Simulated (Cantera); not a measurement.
# Reactions in the system C-H-Na-O

Cantera with NASA thermochemical tables; ideal gases at 1 bar, condensed phases pure. Values are per mole of reaction as written; species without (g) are pure solids or liquids, kept so even where they would boil at 1 bar.

9 NaOH + 3 CO(g) = 4 O3(g) + 3 CH3(g) + 9 Na

```json
[
 {"T (K)": "300", "ΔH° (kJ)": "5171.9", "ΔS° (J/K)": "824.4", "ΔG° (kJ)": "4924.6", "log10 K": "-857.43", "condensed phases": "NaOH(s), Na(s)"},
 {"T (K)": "598", "ΔH° (kJ)": "5029.2", "ΔS° (J/K)": "588.9", "ΔG° (kJ)": "4677.1", "log10 K": "-408.53", "condensed phases": "NaOH(l), Na(l)"},
 {"T (K)": "698", "ΔH° (kJ)": "5004.8", "ΔS° (J/K)": "551.1", "ΔG° (kJ)": "4620.1", "log10 K": "-345.74", "condensed phases": "NaOH(l), Na(l)"},
 {"T (K)": "798", "ΔH° (kJ)": "4981.7", "ΔS° (J/K)": "520.2", "ΔG° (kJ)": "4566.6", "log10 K": "-298.91", "condensed phases": "NaOH(l), Na(l)"},
 {"T (K)": "898", "ΔH° (kJ)": "4960.1", "ΔS° (J/K)": "494.6", "ΔG° (kJ)": "4515.9", "log10 K": "-262.67", "condensed phases": "NaOH(l), Na(l)"},
 {"T (K)": "998", "ΔH° (kJ)": "4939.9", "ΔS° (J/K)": "473.3", "ΔG° (kJ)": "4467.5", "log10 K": "-233.82", "condensed phases": "NaOH(l), Na(l)"},
 {"T (K)": "1098", "ΔH° (kJ)": "4921.0", "ΔS° (J/K)": "455.3", "ΔG° (kJ)": "4421.1", "log10 K": "-210.32", "condensed phases": "NaOH(l), Na(l)"},
 {"T (K)": "1198", "ΔH° (kJ)": "4903.3", "ΔS° (J/K)": "439.8", "ΔG° (kJ)": "4376.4", "log10 K": "-190.81", "condensed phases": "NaOH(l), Na(l)"},
 {"T (K)": "1298", "ΔH° (kJ)": "4887.1", "ΔS° (J/K)": "426.8", "ΔG° (kJ)": "4333.1", "log10 K": "-174.37", "condensed phases": "NaOH(l), Na(l)"},
 {"T (K)": "1398", "ΔH° (kJ)": "4872.8", "ΔS° (J/K)": "416.2", "ΔG° (kJ)": "4290.9", "log10 K": "-160.32", "condensed phases": "NaOH(l), Na(l)"},
 {"T (K)": "1498", "ΔH° (kJ)": "4860.7", "ΔS° (J/K)": "407.8", "ΔG° (kJ)": "4249.8", "log10 K": "-148.18", "condensed phases": "NaOH(l), Na(l)"}
]
```
